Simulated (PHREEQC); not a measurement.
0.023 g of hydrous ferric oxide (600 m²/g; 0.2 weak and 0.005 strong sites per Fe, Dzombak-Morel constants, diffuse double layer) in 1 kg of water with 0.05 mol/kgw of an inert sodium salt, at 25 °C; the pH is set by adding NaOH or the inert anion's acid. Oxygen alone is held at its pressure in air (log pO2 = -0.68). CO2 from the air is kept out. Precipitation was switched off in this run.

Base run: PHREEQC, ion-association model, wateq4f.dat. Each further column changes one thing. The table gives surface charge σ (C/m²).

```
pH     base  background salt from 0.05 to 0.005 mol/kgw  oxide from 0.023 to 0.11 g/kgw  3.3e-05 mol/kgw CdCl2 added
---  ------  ------------------------------------------  ------------------------------  ---------------------------
4     0.294                                       0.182                           0.294                        0.294
4.5   0.238                                           …                           0.238                        0.238
5     0.181                                       0.090                           0.181                        0.181
5.5   0.130                                       0.059                           0.130                        0.130
6     0.089                                       0.037                           0.089                        0.090
6.5   0.058                                       0.023                           0.058                        0.059
7     0.034                                       0.013                           0.034                        0.037
7.5   0.017                                       0.006                           0.017                        0.023
8     0.003                                           …                           0.003                        0.016
8.5  -0.010                                      -0.004                          -0.010                        0.013
9    -0.026                                      -0.009                          -0.026                        0.010
9.5  -0.046                                      -0.018                          -0.046                        0.008
10   -0.074                                           …                          -0.074                        0.005
```

Q: Fill in the missing entries.

A: 
- 4.5, background salt from 0.05 to 0.005 mol/kgw: 0.131
- 8, background salt from 0.05 to 0.005 mol/kgw: 0.001
- 10, background salt from 0.05 to 0.005 mol/kgw: -0.030

 In at least one series the solution becomes supersaturated in solids that the run did not let form, among them Cd(OH)2.
